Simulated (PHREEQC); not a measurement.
PHREEQC input (ion-association model, wateq4f.dat):

```
SOLUTION 1
  temp 20
  units mmol/kgw
  pH 7 charge
  N(-3) 27
  B 1.7
  C(4) 0.3
  Na 0.6
END
```

Output (species under 1e-12 mol/kgw left out):

```
Initial solution 1.

-----------------------------Solution composition------------------------------

	Elements           Molality       Moles

	B                 1.700e-03   1.700e-03
	C(4)              3.000e-04   3.000e-04
	N(-3)             2.700e-02   2.700e-02
	Na                6.000e-04   6.000e-04

----------------------------Description of solution----------------------------

                                       pH  =  10.574      Charge balance
                                       pe  =   4.000
                        Activity of water  =   0.999
                 Ionic strength (mol/kgw)  =   2.579e-03
                       Mass of water (kg)  =   1.000e+00
                 Total alkalinity (eq/kg)  =   2.760e-02
                       Total CO2 (mol/kg)  =   3.000e-04
                       Temperature (°C)  =  20.00
                  Electrical balance (eq)  =  -6.925e-13
 Percent error, 100*(Cat-|An|)/(Cat+|An|)  =  -0.00
                               Iterations  =   8
                                  Total H  = 1.110991e+02
                                  Total O  = 5.551249e+01

----------------------------Distribution of species----------------------------

                                               Log       Log       Log    mole V
   Species          Molality    Activity  Molality  Activity     Gamma  cm³/mol

   OH-             2.691e-04   2.544e-04    -3.570    -3.594    -0.024     (0)
   H+              2.808e-11   2.667e-11   -10.552   -10.574    -0.022      0.00
   H2O             5.551e+01   9.995e-01     1.744    -0.000     0.000     18.05
B             1.700e-03
   H2BO3-          1.622e-03   1.533e-03    -2.790    -2.815    -0.025     (0)
   H3BO3           7.789e-05   7.794e-05    -4.108    -4.108     0.000     (0)
C(4)          3.000e-04
   CO3-2           1.941e-04   1.563e-04    -3.712    -3.806    -0.094     (0)
   HCO3-           1.045e-04   9.896e-05    -3.981    -4.005    -0.024     (0)
   NaCO3-          1.347e-06   1.276e-06    -5.871    -5.894    -0.024     (0)
   NaHCO3          3.151e-08   3.153e-08    -7.502    -7.501     0.000     (0)
   CO2             6.358e-09   6.362e-09    -8.197    -8.196     0.000     (0)
N(-3)         2.700e-02
   NH3             2.521e-02   2.521e-02    -1.598    -1.598     0.000     (0)
   NH4+            1.787e-03   1.690e-03    -2.748    -2.772    -0.024     (0)
Na            6.000e-04
   Na+             5.986e-04   5.666e-04    -3.223    -3.247    -0.024     (0)
   NaCO3-          1.347e-06   1.276e-06    -5.871    -5.894    -0.024     (0)
   NaHCO3          3.151e-08   3.153e-08    -7.502    -7.501     0.000     (0)

------------------------------Saturation indices-------------------------------

  Phase               SI** log IAP   log K(293 K,   1 atm)

  CO2(g)           -6.79     -8.20   -1.41  CO2
  H2(g)           -29.15    -32.28   -3.13  H2
  H2O(g)           -1.64     -0.00    1.64  H2O
  Nahcolite        -6.66     -7.25   -0.59  NaHCO3
  Natron           -8.79    -10.30   -1.51  Na2CO3:10H2O
  NH3(g)           -3.47     -1.60    1.87  NH3
  O2(g)           -26.62    -29.47   -2.85  O2
  Thermonatrite   -10.46    -10.30    0.16  Na2CO3:H2O
  Trona           -16.98    -17.55   -0.57  NaHCO3:Na2CO3:2H2O

**For a gas, SI = log10(fugacity). Fugacity = pressure * phi / 1 atm.
  For ideal gases, phi = 1.
```

Precipitation was switched off in this run. Rows of some solids may be left out of the saturation table. The pe isn't typed and stays at its default of 4, so the indices of metals, sulfur and redox gases mean little.
